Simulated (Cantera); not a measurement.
Source: NASA polynomial tables (part measured, part estimated), evaluated in Cantera. Values are per mole of reaction as written; species without (g) are pure solids or liquids, kept so even where they would boil at 1 bar. VO: taken at fixed stoichiometry.

**Question.** Between 1450 and 2125 K, where is each reaction favourable under standard conditions?
- 2 VO + 3 H2O2(g) ⇌ 3 H2O(g) + V2O5

**Answer.** 
- 2 VO + 3 H2O2(g) ⇌ 3 H2O(g) + V2O5: ΔG° is -928 kJ at 1450 K and -919 kJ at 2125 K; it stays negative (K > 1). ΔH° is -1055 kJ and ΔS° -64 J/K at 2125 K.
